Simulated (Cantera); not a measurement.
Cantera with NASA thermochemical tables; ideal gases at 1 bar, condensed phases pure. Values are per mole of reaction as written; species without (g) are pure solids or liquids, kept so even where they would boil at 1 bar.

### Question
Between 575 and 1075 K, where is each reaction favourable under standard conditions?
- NO₂(g) + 3 Li = 2 O(g) + Li₃N

### Answer
- NO₂(g) + 3 Li = 2 O(g) + Li₃N: ΔG° is 268 kJ at 575 K and 243 kJ at 1075 K; it stays positive (K < 1). ΔH° is 308 kJ and ΔS° 60 J/K at 1075 K.
